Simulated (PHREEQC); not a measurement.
PHREEQC input (ion-association model, wateq4f.dat):

```
SOLUTION 1
  temp 20
  units mol/kgw
  pH 7 charge
  Cl 0.0586
  Zn 0.027
  K 0.0046
END
```

Output (species under 1e-12 mol/kgw left out):

```
Initial solution 1.

-----------------------------Solution composition------------------------------

	Elements           Molality       Moles

	Cl                5.860e-02   5.860e-02
	K                 4.600e-03   4.600e-03
	Zn                2.700e-02   2.700e-02

----------------------------Description of solution----------------------------

                                       pH  =   5.332      Charge balance
                                       pe  =   4.000
                        Activity of water  =   0.998
                 Ionic strength (mol/kgw)  =   8.278e-02
                       Mass of water (kg)  =   1.000e+00
                 Total alkalinity (eq/kg)  =   4.109e-18
                       Temperature (°C)  =  20.00
                  Electrical balance (eq)  =   7.883e-16
 Percent error, 100*(Cat-|An|)/(Cat+|An|)  =   0.00
                               Iterations  =   7
                                  Total H  = 1.110124e+02
                                  Total O  = 5.550622e+01

----------------------------Distribution of species----------------------------

                                               Log       Log       Log    mole V
   Species          Molality    Activity  Molality  Activity     Gamma  cm³/mol

   H+              5.583e-06   4.658e-06    -5.253    -5.332    -0.079      0.00
   OH-             1.872e-09   1.455e-09    -8.728    -8.837    -0.109     (0)
   H2O             5.551e+01   9.985e-01     1.744    -0.001     0.000     18.05
Cl            5.860e-02
   Cl-             5.716e-02   4.456e-02    -1.243    -1.351    -0.108     (0)
   ZnCl+           1.330e-03   1.043e-03    -2.876    -2.982    -0.106     (0)
   ZnCl2           4.678e-05   4.768e-05    -4.330    -4.322     0.008     (0)
   ZnOHCl          3.377e-06   3.442e-06    -5.471    -5.463     0.008     (0)
   ZnCl3-          2.949e-06   2.312e-06    -5.530    -5.636    -0.106     (0)
   ZnCl4-2         1.233e-07   4.960e-08    -6.909    -7.304    -0.396     (0)
K             4.600e-03
   K+              4.600e-03   3.586e-03    -2.337    -2.445    -0.108     (0)
Zn            2.700e-02
   Zn+2            2.561e-02   1.088e-02    -1.592    -1.963    -0.372     (0)
   ZnCl+           1.330e-03   1.043e-03    -2.876    -2.982    -0.106     (0)
   ZnCl2           4.678e-05   4.768e-05    -4.330    -4.322     0.008     (0)
   ZnOHCl          3.377e-06   3.442e-06    -5.471    -5.463     0.008     (0)
   ZnCl3-          2.949e-06   2.312e-06    -5.530    -5.636    -0.106     (0)
   ZnOH+           2.192e-06   1.739e-06    -5.659    -5.760    -0.100     (0)
   ZnCl4-2         1.233e-07   4.960e-08    -6.909    -7.304    -0.396     (0)
   Zn(OH)2         6.177e-09   6.296e-09    -8.209    -8.201     0.008     (0)

------------------------------Saturation indices-------------------------------

  Phase               SI** log IAP   log K(293 K,   1 atm)

  H2(g)           -18.66    -21.79   -3.13  H2
  H2O(g)           -1.64     -0.00    1.64  H2O
  O2(g)           -47.58    -50.44   -2.85  O2
  Zincite(c)       -2.71      8.70   11.41  ZnO
  Zn(OH)2-a        -3.75      8.70   12.45  Zn(OH)2
  Zn(OH)2-b        -3.05      8.70   11.75  Zn(OH)2
  Zn(OH)2-c        -3.50      8.70   12.20  Zn(OH)2
  Zn(OH)2-e        -2.80      8.70   11.50  Zn(OH)2
  Zn(OH)2-g        -3.01      8.70   11.71  Zn(OH)2
  Zn2(OH)3Cl       -4.48     10.72   15.20  Zn2(OH)3Cl
  Zn5(OH)8Cl2      -8.37     30.13   38.50  Zn5(OH)8Cl2
  ZnCl2           -11.91     -4.67    7.25  ZnCl2
  ZnMetal         -36.18     -9.96   26.22  Zn
  ZnO(a)           -2.61      8.70   11.31  ZnO

**For a gas, SI = log10(fugacity). Fugacity = pressure * phi / 1 atm.
  For ideal gases, phi = 1.
```

This is a speciation only: nothing precipitates in the calculation. Rows of some solids may be left out of the saturation table. The pe isn't typed and stays at its default of 4, so the indices of metals, sulfur and redox gases mean little.
